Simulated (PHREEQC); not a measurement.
Consider water at 25 °C with 5.3 mmol/kgw HF, 4.8 mmol/kgw H2SiF6, 41 mmol/kgw H3PO4 and 0.18 mmol/kgw HNO3. It is in equilibrium with CO2 at log p = -2 (atm). Otherwise closed; pH follows from the charge balance.

Equilibrium calculation in PHREEQC: ion-association model, phreeqc.dat.

```json
[
 {"quantity": "pH", "before": "1.72", "after": "2.04"},
 {"quantity": "ionic strength (mol/kgw)", "before": "0.0264", "after": "0.0148"},
 {"quantity": "HF (mol/kgw)", "before": "0.00595", "after": "0.00531"},
 {"quantity": "SiF6-2 (mol/kgw)", "before": "0.00465", "after": "0.00472"},
 {"quantity": "F- (mol/kgw)", "before": "0.000245", "after": "0.000444"},
 {"quantity": "H4SiO4 (mol/kgw)", "before": "0.000151", "after": "7.88e-5"},
 {"quantity": "SI of Quartz (SiO2)", "before": "+0.16", "after": "-0.12"}
]
```

**Question.** Which change was made?
A. H3PO4 left out
B. H3PO4 replaced by Na2HPO4 at the same molality
C. HNO3 from 0.00018 to 0.000162 mol/kgw
D. HF from 0.0053 to 0.053 mol/kgw
E. HNO3 left out

**Answer.** A, H3PO4 left out

Precipitation was switched off in this run. Some of these states are supersaturated (in Quartz (slow to form), for instance). SiF6-2 is the database's only silicon fluoride.
